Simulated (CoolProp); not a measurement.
The fluid at 298.15 K and 20.6 MPa flows at 0.058 m/s in a round tube of 20 mm bore and 1.5 µm roughness, fully developed (64/Re and Nu = 3.66 if laminar; Colebrook and Gnielinski if turbulent). The same conditions are run with several fluids, on thermodynamics alone (safety and materials aside).

Values from CoolProp's reference Helmholtz-energy equation of state of each fluid (CHF3 (R23): Penoncello 2003; methanol: de Reuck 1993; sulfur hexafluoride: Guder 2009; R1234yf: Lemmon 2022).

```
fluid                Reynolds number  Darcy friction factor  pressure drop (Pa/m)  heat-transfer coefficient (W/(m² K))  mass flow (kg/h)
-------------------  ---------------  ---------------------  --------------------  ------------------------------------  ----------------
CHF3 (R23)                     11700                    ___                  2.74                                   ___               ___
methanol                        1530                 0.0418                  2.83                                   ___              52.8
sulfur hexafluoride             8670                 0.0322                  4.40                                   ___               106
R1234yf                         6390                    ___                  3.50                                   ___              78.0
```

**Question.** What belongs in the gaps?

**Answer.** 
- CHF3 (R23), Darcy friction factor: 0.0298
- CHF3 (R23), heat-transfer coefficient (W/(m² K)): 224
- CHF3 (R23), mass flow (kg/h): 71.7
- methanol, heat-transfer coefficient (W/(m² K)): 38.4
- sulfur hexafluoride, heat-transfer coefficient (W/(m² K)): 174
- R1234yf, Darcy friction factor: 0.0350
- R1234yf, heat-transfer coefficient (W/(m² K)): 151

Transport values come from each fluid's own correlations; those of R1234yf are estimates that may be off by 10 % or more.
